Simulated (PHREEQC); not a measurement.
Part of a PHREEQC output (ion-association model, phreeqc.dat) (species under 1e-09 mol/kgw left out):

```
Initial solution 1.

-----------------------------Solution composition------------------------------

	Elements           Molality       Moles

	N(5)              2.560e-01   2.560e-01
	Na                2.201e-01   2.201e-01
	Pb                1.800e-02   1.800e-02
	S(6)              3.100e-05   3.100e-05

----------------------------Description of solution----------------------------

                                       pH  =   5.014      Charge balance
                                       pe  =   4.000
    Specific Conductance (µS/cm,  38°C)  = 29776
                        Density (g/cm³)  =   1.00998
                               Volume (L)  =   1.01455
                        Activity of water  =   0.992
                 Ionic strength (mol/kgw)  =   2.565e-01
                       Mass of water (kg)  =   1.000e+00
                 Total alkalinity (eq/kg)  =   6.549e-18
                       Temperature (°C)  =  38.00
                  Electrical balance (eq)  =  -4.337e-17
 Percent error, 100*(Cat-|An|)/(Cat+|An|)  =  -0.00
                               Iterations  =   6
                                  Total H  = 1.110125e+02
                                  Total O  = 5.627435e+01

----------------------------Distribution of species----------------------------

                                               Log       Log       Log    mole V
   Species          Molality    Activity  Molality  Activity     Gamma  cm³/mol

   H+              1.235e-05   9.684e-06    -4.908    -5.014    -0.105      0.00
   OH-             3.855e-09   2.626e-09    -8.414    -8.581    -0.167     -3.02
   H2O             5.551e+01   9.917e-01     1.744    -0.004     0.000     18.14
N(5)          2.560e-01
   NO3-            2.472e-01   1.648e-01    -0.607    -0.783    -0.176     31.00
   PbNO3+          8.791e-03   6.437e-03    -2.056    -2.191    -0.135     (0)
Na            2.201e-01
   Na+             2.201e-01   1.609e-01    -0.657    -0.794    -0.136     -0.33
   NaSO4-          5.767e-06   4.189e-06    -5.239    -5.378    -0.139     17.73
Pb            1.800e-02
   Pb+2            9.185e-03   2.640e-03    -2.037    -2.578    -0.541    -14.63
   PbNO3+          8.791e-03   6.437e-03    -2.056    -2.191    -0.135     (0)
   PbOH+           7.200e-06   5.272e-06    -5.143    -5.278    -0.135     (0)
   PbSO4           6.719e-06   7.128e-06    -5.173    -5.147     0.026     (0)
   Pb2OH+3         5.150e-06   3.116e-07    -5.288    -6.506    -1.218     (0)
S(6)          3.100e-05
   SO4-2           1.850e-05   4.801e-06    -4.733    -5.319    -0.586     17.69
   PbSO4           6.719e-06   7.128e-06    -5.173    -5.147     0.026     (0)
   NaSO4-          5.767e-06   4.189e-06    -5.239    -5.378    -0.139     17.73
   HSO4-           8.314e-09   6.088e-09    -8.080    -8.216    -0.135     41.41

------------------------------Saturation indices-------------------------------

  Phase               SI** log IAP   log K(311 K,   1 atm)

  Anglesite        -0.17     -7.90   -7.72  PbSO4
  H2(g)           -18.11    -21.23   -3.13  H2
  H2O(g)           -1.19     -0.00    1.18  H2O
  O2(g)           -42.93    -45.90   -2.97  O2
  Pb(OH)2          -0.28      7.44    7.72  Pb(OH)2

**For a gas, SI = log10(fugacity). Fugacity = pressure * phi / 1 atm.
  For ideal gases, phi = 1.
```

What share of the Pb does its main species hold, and what mean charge does dissolved Pb carry?

Pb+2 holds 51 % of the Pb; over all its species the charge per Pb is 1.51.

No solid was allowed to form. Complexes and solids missing from the database can't appear. Away from 25 °C the constants follow the database's enthalpies or fits; those with neither stay at their 25 °C values. Rows of some solids may be left out of the saturation table. The pe isn't typed and stays at its default of 4, so the indices of metals, sulfur and redox gases mean little. Solids whose constants lack an enthalpy keep their 25 °C log K in the table.
